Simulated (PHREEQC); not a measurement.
Model water analysis in mg/L, 66 °C, pH 6.47, pe 9.4: Na 0.0345; K 0.00279; Ca 0.033; Mg 0.00591; Cl 0.0706; S(6) as SO4 0.00592; Alkalinity as HCO3 0.101; Pb 0.000326; Li 0.00034; Br 4.34e-05.

Valence states are taken as typed.

Computed with PHREEQC (ion-association model, phreeqc.dat).

Give the saturation index SI = log(IAP/K) of Cerussite (PbCO3), Pb(OH)2 (Pb(OH)2), before anything precipitates. Which could form?

Cerussite -5.60; Pb(OH)2 -2.81. All of them are undersaturated. (pH 6.47.)

Constants without temperature data keep their 25 °C values here.
